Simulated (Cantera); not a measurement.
A closed system holds: 1 mol Si, 0.0026 mol O2, 4.4 mol H2.

These are equilibrium values from Cantera (NASA tables, ideal gas, pure condensed phases), not measurements of a reactor. Candidate condensed phases: H2O, Si, SiO2; 18 gas species. Mutual solubility and eutectic melting of coexisting phases are not modelled. The tables hold silica as quartz up to 1696 K and as liquid above; real silica turns to tridymite and cristobalite and melts near 1996 K. The numbers say what is thermodynamically allowed, not how fast it happens.

Stable condensed phases, one row left out:

```
T in K \ P in Pa
            0.10    0.50     2.5      13      63     320    1600    7900   40000  200000 1000000
   2200        A       A       A       A       A       B       B       B       B       B       B
   2000        A       A       A       A       B       B       B       B       B       B       B
   1900        A       A       A       B       B       B       B       B       B       B       B
   1800        A       A       B       B       B       B       B       B       B       B       B
   1700        A       B       B       B       B       B       B       B       B       B       B
   1600        B       B       B       B       B       B       B       B       B       B       C
   1500        B       B       B       B       B       B       B       B       B       C       C
   1400        B       B       B       B       B       B       B       C       C       C       C
   1300        B       B       B       B       B       B       C       C       C       C       C
   1200        B       B       B       B       C       C       C       C       C       C       C
   1100        B       B       C       C       C       C       C       C       C       C       C
   1000        C       C       C       C       C       C       C       C       C       C       C
    900        C       C       C       C       C       C       C       C       C       C       C
```

A: gas only; B: Si; C: Si + SiO2.

Q: Give the row for 2100 K.

A: 0.10: gas only; 0.50: gas only; 2.5: gas only; 13: gas only; 63: gas only; 320: Si; 1600: Si; 7900: Si; 40000: Si; 200000: Si; 1000000: Si.
